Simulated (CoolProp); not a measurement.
The fluid at 293.15 K and 3.03 MPa is throttled through a valve to 0.94 MPa with no heat exchange. The same conditions are run with several fluids, on thermodynamics alone (safety and materials aside).

Computed with CoolProp (reference Helmholtz-energy equation of state of each fluid (C3F8 (R218): Lemmon 2006; R1123: Akasaka 2020; methanol: de Reuck 1993; R236FA: Pan 2012; R113: Marx 1992)).

```json
[
 {"fluid": "C3F8 (R218)", "temperature change (K)": "-0.2", "final phase": "liquid", "final density (kg/m³)": "1360"},
 {"fluid": "R1123", "temperature change (K)": "-24.8", "final phase": "(withheld)", "final density (kg/m³)": "174"},
 {"fluid": "methanol", "temperature change (K)": "(withheld)", "final phase": "liquid", "final density (kg/m³)": "791"},
 {"fluid": "R236FA", "temperature change (K)": "+0.4", "final phase": "liquid", "final density (kg/m³)": "(withheld)"},
 {"fluid": "R113", "temperature change (K)": "(withheld)", "final phase": "liquid", "final density (kg/m³)": "(withheld)"}
]
```

Question: Some entries are withheld; supply them.

Answer: 
- R1123, final phase: two-phase, vapour fraction 0.211
- methanol, temperature change (K): +0.7
- R236FA, final density (kg/m³): 1380
- R113, temperature change (K): +0.8
- R113, final density (kg/m³): 1580
